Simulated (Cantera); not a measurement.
Source: NASA polynomial tables (part measured, part estimated), evaluated in Cantera. Values are per mole of reaction as written; species without (g) are pure solids or liquids, kept so even where they would boil at 1 bar.

Ca(OH)2 = H2O2(g) + Ca(g), with ΔH° = 1027.5 kJ and ΔS° = 305.8 J/K at 300 K.

Q: How far is the shortcut ΔG° ≈ ΔH°(300 K) − T·ΔS°(300 K) from the full temperature-dependent value at 400, 475, 550, 625, 700 K?

A: 
```tsv
T (K)	shortcut (kJ)	full (kJ)	difference (kJ)	difference in log10 K
400	905.2	905.6	-0.4	0.05
475	882.3	883.5	-1.2	0.13
550	859.3	861.8	-2.4	0.23
625	836.4	840.4	-4.0	0.33
700	813.5	819.3	-5.8	0.44
```
The shortcut ignores the heat-capacity change of the reaction.
